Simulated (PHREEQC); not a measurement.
## Nickel, zinc or cadmium bath: speciation

Consider water at 25 °C with 0.0016 mol CdSO4, 3.2e-05 mol KCl and 0.00019 mol FeSO4 per kg of water. Closed to the air; pH follows from the charge balance.

All values are PHREEQC results (ion-association model, wateq4f.dat), not measurements.

Q: Give the saturation index SI = log(IAP/K) of Melanterite (FeSO4:7H2O), Cd(OH)2 (Cd(OH)2), CdOHCl (CdOHCl), before anything precipitates. Which could form?

A: Melanterite -4.68; Cd(OH)2 -3.75; CdOHCl -4.65. All of them are undersaturated. (pH 6.47.)
